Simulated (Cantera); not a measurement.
Mixture: 6.97 % C₂H₄, 25.8 % O₂, 67.2 % N₂, at 101000 Pa, adiabatic and at constant volume. Ignition delay is the time to a rise of 400 K.

Detailed kinetics in Cantera: GRI-Mech 3.0 (53 species, 325 reactions). GRI-Mech 3.0 was tuned for natural gas; its chemistry of ethylene as a main component is partial and can be far from experiment.

**Question.** Predict: delay at 1150 K; delay at 1350 K; delay at 1550 K; delay at 1750 K; delay at 1950 K; apparent activation energy between 1850 and 2050 K.

**Answer.** 
- delay at 1150 K: 1.18 ms
- delay at 1350 K: 59.0 µs
- delay at 1550 K: 21.4 µs
- delay at 1750 K: 11.0 µs
- delay at 1950 K: 6.58 µs
- apparent activation energy between 1850 and 2050 K: 75 kJ/mol
